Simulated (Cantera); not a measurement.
A Cantera script and what it prints.

```python
import numpy as np
import cantera as ct

gas_names = """
    C CF CF2 CF3 CF4 CH CHF3 CH2 CH2F2 CH3 CH3F CH4 C2 C2F2 C2F4 C2H C2HF C2H2,acetylene C2H2,vinylidene
    C2H3,vinyl C2H4 C2H5 C2H6 C3 C3H3,propargyl C3H4,allene C3H4,propyne C3H4,cyclo- C3H5,allyl
    C3H6,propylene C3H6,cyclo- C3H7,n-propyl C3H7,i-propyl C3H8 C4 C4H2 C4H4,1,3-cyclo- C4H6,butadiene
    C4H6,2-butyne C4H6,cyclo- C4H8,1-butene C4H8,cis2-buten C4H8,tr2-butene C4H8,isobutene C4H8,cyclo-
    C4H9,n-butyl C4H9,i-butyl C4H9,s-butyl C4H9,t-butyl C4H10,isobutane C4H10,n-butane C5 C5H6,1,3cyclo-
    C5H8,cyclo- C5H10,1-pentene C5H10,cyclo- C5H11,pentyl C5H11,t-pentyl C5H12,n-pentane C5H12,i-pentane
    CH3C(CH3)2CH3 C6H2 C6H5,phenyl C6H6 C6H10,cyclo- C6H12,1-hexene C6H12,cyclo- C6H13,n-hexyl
    C7H7,benzyl C7H8 C7H14,1-heptene C7H15,n-heptyl C7H16,n-heptane C8H8,styrene C8H10,ethylbenz
    C8H16,1-octene C8H17,n-octyl C8H18,isooctane C8H18,n-octane C9H19,n-nonyl C10H8,naphthale
    C10H21,n-decyl C12H9,o-bipheny C12H10,bipheny F F2 H HF H2 H2F2 H3F3 H4F4 H5F5 H6F6 H7F7 Si SiC SiC2
    SiC4H12 SiF SiF2 SiF3 SiF4 SiH SiHF3 SiH2 SiH2F2 SiH3 SiH3F SiH4 Si2 Si2C Si3
""".split()
cond_names = """
    C(gr) C6H6(L) C7H8(L) C8H18(L),n-octa Si(cr) Si(L) SiC(b)
""".split()


def load(file, names, dense=False):
    # The tables refer to 1 bar. Condensed volumes are neglected.
    table = {s.name: s for s in ct.Species.list_from_file(file)}
    out = []
    for n in names:
        d = dict(table[n].input_data)
        d["thermo"] = dict(d["thermo"], **{"reference-pressure": 1e5})
        if dense:
            d["equation-of-state"] = {"model": "constant-volume", "density": "1e6 g/cm^3"}
        out.append(ct.Species.from_dict(d))
    return out


gas = ct.Solution(thermo="ideal-gas", species=load("nasa_gas.yaml", gas_names))
cond = {s.name: ct.Solution(thermo="fixed-stoichiometry", species=[s], name=s.name)
        for s in load("nasa_condensed.yaml", cond_names, dense=True)}
atoms = {
    'c-C4F8': {'C': 4, 'F': 8},
    'Si': {'Si': 1},
    'H2': {'H': 2},
}
top_T = {'C(gr)': 4500, 'SiC(b)': 3050}  # K; cautious upper limits of use, not melting points


def equilibrate(T, P, feed):
    n = {}
    for name, mol in feed.items():
        for a, k in atoms[name].items():
            n[a] = n.get(a, 0.0) + k * mol
    gas.TPX = T, P, n
    mass = sum(n.values()) * gas.mean_molecular_weight
    gas.equilibrate("TP")
    valid = [c for c in cond.values() if c.min_temp <= T <= top_T.get(c.name, c.max_temp)]
    mix = ct.Mixture([(gas, mass / gas.mean_molecular_weight)] + [(c, 0.0) for c in valid])
    mix.T, mix.P = T, P
    mix.equilibrate("TP", solver="vcs", rtol=1e-11, max_steps=5000)
    return mix


results = []
feed = {'c-C4F8': 1, 'Si': 0.18, 'H2': 0.043}  # mol
P = 1.5  # Pa
for T in [1900, 1925, 1950, 1975, 2000, 2025, 2050, 2075, 2100]:
    mix = equilibrate(T, P, feed)
    results.append((T, P, feed, dict(zip(mix.species_names, mix.species_moles))))

top = {s: max(r[3][s] / sum(r[3][g] for g in gas_names) for r in results) for s in gas_names}
cols = sorted((s for s in top if top[s] > 0.0001), key=lambda s: -top[s])[:8]
seen = [c for c in cond_names if any(r[3].get(c, 0) > 1e-12 for r in results)]
print("log10 of partial pressures in bar; condensed amounts in mol")
print(f"{'T/K':>10s}" + "".join(f"{s[:9]:>10s}" for s in cols + seen))
for T, P, feed, n in results:
    ng = sum(n[g] for g in gas_names)
    print(f"{T:10.4g}" + "".join(f"{np.log10(max(n[s] / ng * P / 1e5, 1e-99)):10.3f}" for s in cols)
          + "".join(f"{n.get(c, 0):10.4g}" for c in seen))
```

It prints:

```
log10 of partial pressures in bar; condensed amounts in mol
       T/K         F       CF2      SiF4       CF4        HF        CF       CF3      SiF3     C(gr)
      1900    -4.971    -5.508    -6.328    -6.352    -6.648    -7.530    -7.610    -9.702      2.62
      1925    -4.942    -5.577    -6.355    -6.688    -6.676    -7.442    -7.782    -9.542     2.815
      1950    -4.920    -5.658    -6.375    -7.041    -6.695    -7.363    -7.969    -9.372     3.001
      1975    -4.903    -5.746    -6.390    -7.404    -6.710    -7.291    -8.165    -9.197     3.166
      2000    -4.890    -5.839    -6.401    -7.772    -6.721    -7.223    -8.366    -9.020     3.308
      2025    -4.880    -5.934    -6.410    -8.141    -6.729    -7.161    -8.570    -8.844     3.428
      2050    -4.872    -6.032    -6.417    -8.509    -6.736    -7.101    -8.776    -8.668     3.526
      2075    -4.866    -6.130    -6.424    -8.874    -6.741    -7.045    -8.981    -8.494     3.605
      2100    -4.862    -6.229    -6.430    -9.236    -6.746    -6.991    -9.185    -8.323     3.667
```

Cantera equilibrium calculation (NASA polynomials, part measured and part estimated; ideal gas, pure solids and liquids). The feed counts by its element totals alone. The tables' values for SiF3 are old estimates; treat these amounts as uncertain. Gases not in the tables: C2F6 and larger saturated fluorocarbons.
